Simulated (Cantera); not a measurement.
Standard-state values (1 bar) from the NASA 1993 polynomials, evaluated with Cantera. Values are per mole of reaction as written; species without (g) are pure solids or liquids, kept so even where they would boil at 1 bar.

CuF2 + CuO → Cu2O + F2(g), with ΔH° = 524.2 kJ and ΔS° = 175.0 J/K at 300 K.

### Question
How far is the shortcut ΔG° ≈ ΔH°(300 K) − T·ΔS°(300 K) from the full temperature-dependent value at 523, 548, 573, 598, 623, 648, 673, 698, 723, 748 K?

### Answer
```json
[
 {"T (K)": "523", "shortcut (kJ)": "432.7", "full (kJ)": "433.9", "difference (kJ)": "-1.2", "difference in log10 K": "0.12"},
 {"T (K)": "548", "shortcut (kJ)": "428.3", "full (kJ)": "429.8", "difference (kJ)": "-1.4", "difference in log10 K": "0.14"},
 {"T (K)": "573", "shortcut (kJ)": "423.9", "full (kJ)": "425.7", "difference (kJ)": "-1.7", "difference in log10 K": "0.16"},
 {"T (K)": "598", "shortcut (kJ)": "419.6", "full (kJ)": "421.6", "difference (kJ)": "-2.0", "difference in log10 K": "0.18"},
 {"T (K)": "623", "shortcut (kJ)": "415.2", "full (kJ)": "417.6", "difference (kJ)": "-2.4", "difference in log10 K": "0.20"},
 {"T (K)": "648", "shortcut (kJ)": "410.8", "full (kJ)": "413.6", "difference (kJ)": "-2.8", "difference in log10 K": "0.22"},
 {"T (K)": "673", "shortcut (kJ)": "406.4", "full (kJ)": "409.6", "difference (kJ)": "-3.2", "difference in log10 K": "0.24"},
 {"T (K)": "698", "shortcut (kJ)": "402.1", "full (kJ)": "405.6", "difference (kJ)": "-3.6", "difference in log10 K": "0.27"},
 {"T (K)": "723", "shortcut (kJ)": "397.7", "full (kJ)": "401.7", "difference (kJ)": "-4.0", "difference in log10 K": "0.29"},
 {"T (K)": "748", "shortcut (kJ)": "393.3", "full (kJ)": "397.8", "difference (kJ)": "-4.5", "difference in log10 K": "0.31"}
]
```
The shortcut ignores the heat-capacity change of the reaction.
